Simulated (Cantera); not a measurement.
Input (Python, Cantera) and output of one run.

```python
import numpy as np
import cantera as ct

gas_names = """
    C CCL CCL2 CCL3 CCL4 CH CHCL CHCL3 CH2 CH2CL2 CH3 CH3CL CH4 C2 C2CL2 C2CL4 C2CL6 C2H C2HCL
    C2H2,acetylene C2H2,vinylidene C2H3,vinyl C2H4 C2H5 C2H6 C3 C3H3,propargyl C3H4,allene C3H4,propyne
    C3H4,cyclo- C3H5,allyl C3H6,propylene C3H6,cyclo- C3H7,n-propyl C3H7,i-propyl C3H8 C4 C4H2
    C4H4,1,3-cyclo- C4H6,butadiene C4H6,2-butyne C4H6,cyclo- C4H8,1-butene C4H8,cis2-buten
    C4H8,tr2-butene C4H8,isobutene C4H8,cyclo- C4H9,n-butyl C4H9,i-butyl C4H9,s-butyl C4H9,t-butyl
    C4H10,isobutane C4H10,n-butane C5 C5H6,1,3cyclo- C5H8,cyclo- C5H10,1-pentene C5H10,cyclo-
    C5H11,pentyl C5H11,t-pentyl C5H12,n-pentane C5H12,i-pentane CH3C(CH3)2CH3 C6H2 C6H5,phenyl C6H6
    C6H10,cyclo- C6H12,1-hexene C6H12,cyclo- C6H13,n-hexyl C7H7,benzyl C7H8 C7H14,1-heptene
    C7H15,n-heptyl C7H16,n-heptane C8H8,styrene C8H10,ethylbenz C8H16,1-octene C8H17,n-octyl
    C8H18,isooctane C8H18,n-octane C9H19,n-nonyl C10H8,naphthale C10H21,n-decyl C12H9,o-bipheny
    C12H10,bipheny CL CL2 H HCL H2 Si SiC SiC2 SiC4H12 SiCL SiCL2 SiCL3 SiCL4 SiH SiHCL3 SiH2 SiH2CL2
    SiH3 SiH3CL SiH4 Si2 Si2C Si3
""".split()
cond_names = """
    C(gr) C6H6(L) C7H8(L) C8H18(L),n-octa Si(cr) Si(L) SiC(b)
""".split()


def load(file, names, dense=False):
    # The tables refer to 1 bar. Condensed volumes are neglected.
    table = {s.name: s for s in ct.Species.list_from_file(file)}
    out = []
    for n in names:
        d = dict(table[n].input_data)
        d["thermo"] = dict(d["thermo"], **{"reference-pressure": 1e5})
        if dense:
            d["equation-of-state"] = {"model": "constant-volume", "density": "1e6 g/cm^3"}
        out.append(ct.Species.from_dict(d))
    return out


gas = ct.Solution(thermo="ideal-gas", species=load("nasa_gas.yaml", gas_names))
cond = {s.name: ct.Solution(thermo="fixed-stoichiometry", species=[s], name=s.name)
        for s in load("nasa_condensed.yaml", cond_names, dense=True)}
atoms = {
    'CH3SiCl3': {'C': 1, 'H': 3, 'Si': 1, 'CL': 3},
    'C2H4': {'C': 2, 'H': 4},
    'H2': {'H': 2},
}
top_T = {'C(gr)': 4500, 'SiC(b)': 3050}  # K; cautious upper limits of use, not melting points


def equilibrate(T, P, feed):
    n = {}
    for name, mol in feed.items():
        for a, k in atoms[name].items():
            n[a] = n.get(a, 0.0) + k * mol
    gas.TPX = T, P, n
    mass = sum(n.values()) * gas.mean_molecular_weight
    gas.equilibrate("TP")
    valid = [c for c in cond.values() if c.min_temp <= T <= top_T.get(c.name, c.max_temp)]
    mix = ct.Mixture([(gas, mass / gas.mean_molecular_weight)] + [(c, 0.0) for c in valid])
    mix.T, mix.P = T, P
    mix.equilibrate("TP", solver="vcs", rtol=1e-11, max_steps=5000)
    return mix


results = []
feed = {'CH3SiCl3': 1, 'C2H4': 0.91, 'H2': 9.4}  # mol
T = 1023.15  # K
P = 780  # Pa
mix = equilibrate(T, P, feed)
results.append((T, P, feed, dict(zip(mix.species_names, mix.species_moles))))
x = sorted(zip(gas.X, gas.species_names), reverse=True)
print(f"T = {T:g} K  P = {P:g} Pa  gas = {mix.phase_moles(0):.4g} mol")
print("   x: " + "  ".join(f"{s} {v:.3e}" for v, s in x if v > 1e-05))
print("   condensed (mol): " + ("  ".join(f"{mix.phase(i).name} {mix.phase_moles(i):.4g}"
      for i in range(1, mix.n_phases) if mix.phase_moles(i) > 1e-12) or "none"))
```

Output:

```
T = 1023.15 K  P = 780 Pa  gas = 14.06 mol
   x: H2 8.181e-01  HCL 1.708e-01  SiCL4 1.022e-02  SiHCL3 4.148e-04  CH4 3.910e-04  SiCL3 1.208e-04  SiCL2 3.014e-05
   condensed (mol): C(gr) 1.966  SiC(b) 0.8483
```

Cantera equilibrium calculation (NASA polynomials, part measured and part estimated; ideal gas, pure solids and liquids). The feed counts by its element totals alone. The tables' values for SiCl3 are old estimates; treat these amounts as uncertain.
